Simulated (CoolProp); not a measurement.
A single-stage vapour-compression cycle with CHF3 (R23): evaporating at 206.15 K (dew point), condensing at 272.15 K (bubble point), superheat 5 K, subcooling 2 K, compressor efficiency 0.9, no pressure losses. Each further row changes one setting.

Model: reference Helmholtz-energy equation of state, Penoncello 2003, in CoolProp.

```
case                              cooling COP  pressure ratio  discharge temperature (K)  refrigerating effect (kJ/kg)  volumetric capacity (kJ/m³)
--------------------------------  -----------  --------------  -------------------------  ----------------------------  ---------------------------
as stated                                1.84            10.8                      337.6                           139                         1330
evaporating temperature 211.15 K         2.09             [?]                      330.8                           141                          [?]
condensing temperature 267.15 K          2.09            9.41                      329.1                           [?]                         1410
subcooling 7 K                           1.95            10.8                      337.6                           148                         1410
superheat 15 K                           1.83            10.8                        [?]                           [?]                          [?]
compressor efficiency 0.8                 [?]            10.8                        [?]                           139                         1330
```

Problem. What belongs in the gaps?

Solution. 
- evaporating temperature 211.15 K, pressure ratio: 8.53
- evaporating temperature 211.15 K, volumetric capacity (kJ/m³): 1690
- condensing temperature 267.15 K, refrigerating effect (kJ/kg): 147
- superheat 15 K, discharge temperature (K): 350.2
- superheat 15 K, refrigerating effect (kJ/kg): 146
- superheat 15 K, volumetric capacity (kJ/m³): 1320
- compressor efficiency 0.8, cooling COP: 1.63
- compressor efficiency 0.8, discharge temperature (K): 347.8
